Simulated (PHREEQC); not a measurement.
Part of a PHREEQC output (ion-association model, wateq4f.dat) (species under 1e-09 mol/kgw left out):

```
Initial solution 1.

-----------------------------Solution composition------------------------------

	Elements           Molality       Moles

	F                 1.280e-02   1.280e-02
	N(-3)             6.400e-03   6.400e-03

----------------------------Description of solution----------------------------

                                       pH  =   3.236      Charge balance
                                       pe  =   4.000
                        Activity of water  =   1.000
                 Ionic strength (mol/kgw)  =   7.028e-03
                       Mass of water (kg)  =   1.000e+00
                 Total alkalinity (eq/kg)  =  -6.400e-03
                       Temperature (°C)  =  25.00
                  Electrical balance (eq)  =   9.242e-14
 Percent error, 100*(Cat-|An|)/(Cat+|An|)  =   0.00
                               Iterations  =   7
                                  Total H  = 1.110444e+02
                                  Total O  = 5.550622e+01

----------------------------Distribution of species----------------------------

                                               Log       Log       Log    mole V
   Species          Molality    Activity  Molality  Activity     Gamma  cm³/mol

   H+              6.283e-04   5.807e-04    -3.202    -3.236    -0.034      0.00
   H2O             5.551e+01   9.997e-01     1.744    -0.000     0.000     18.07
F             1.280e-02
   F-              6.884e-03   6.292e-03    -2.162    -2.201    -0.039     (0)
   HF              5.471e-03   5.480e-03    -2.262    -2.261     0.001     (0)
   HF2-            1.447e-04   1.323e-04    -3.839    -3.878    -0.039     (0)
   H2F2            7.812e-05   7.825e-05    -4.107    -4.107     0.001     (0)
N(-3)         6.400e-03
   NH4+            6.400e-03   5.859e-03    -2.194    -2.232    -0.038     (0)
   NH3             5.750e-09   5.750e-09    -8.240    -8.240     0.000     (0)

------------------------------Saturation indices-------------------------------

  Phase               SI** log IAP   log K(298 K,   1 atm)

  H2(g)           -14.47    -17.62   -3.15  H2
  H2O(g)           -1.51     -0.00    1.51  H2O
  NH3(g)          -10.01     -8.24    1.77  NH3
  O2(g)           -54.24    -57.14   -2.89  O2

**For a gas, SI = log10(fugacity). Fugacity = pressure * phi / 1 atm.
  For ideal gases, phi = 1.
```

Question: What share of the F does its main species hold, and what mean charge does dissolved F carry?

Answer: F- holds 54 % of the F; over all its species the charge per F is -0.55.

This is a speciation only: nothing precipitates in the calculation. Species that the database lacks are ignored. Rows of some solids may be left out of the saturation table. The pe isn't typed and stays at its default of 4, so the indices of metals, sulfur and redox gases mean little.
